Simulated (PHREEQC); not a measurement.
Model water analysis in mmol/kgw, 25 °C, pH 6.28, pe 0.1: Na 0.56; K 0.00176; Ca 0.136; Mg 0.178; Cl 0.147; S(6) 0.323; Alkalinity (meq/kgw) 0.375; Ba 0.014; Si 0.000718.

Valence states are taken as typed.

Model: ion-association model, phreeqc.dat, run in PHREEQC.

Each row changes one thing in this solution. Precipitation was switched off in this run.

| case | CO2 (mol/kgw) | HCO3- (mol/kgw) | SO4-2 (mol/kgw) | Mg+2 (mol/kgw) | Ca+2 (mol/kgw) | Ba+2 (mol/kgw) | SI of Quartz (SiO2) |
|---|---|---|---|---|---|---|---|
| as made | 0.000421 | 0.000374 | 0.000308 | 0.000169 | 0.000131 | 1.26e-5 | -2.16 |
| S(6) from 0.323 to 0.646 mmol/kgw | 0.000419 | 0.000374 | 0.000618 | 0.000162 | 0.000126 | 1.16e-5 | -2.16 |
| temperature from 25 to 55 °C at the same typed pH | 0.000361 | 0.000374 | 0.000300 | 0.000162 | 0.000130 | 1.26e-5 | -2.56 |
| all concentrations times 2 at the same typed pH | 0.000826 | 0.000746 | 0.000595 | 0.000326 | 0.000254 | 2.36e-5 | -1.86 |
| pH from 6.28 to 5.5 at the same alkalinity | 0.00256 | 0.000377 | 0.000307 | 0.000169 | 0.000131 | 1.26e-5 | -2.16 |

Some of these states are supersaturated (in Barite, for instance). Constants without temperature data keep their 25 °C values here.
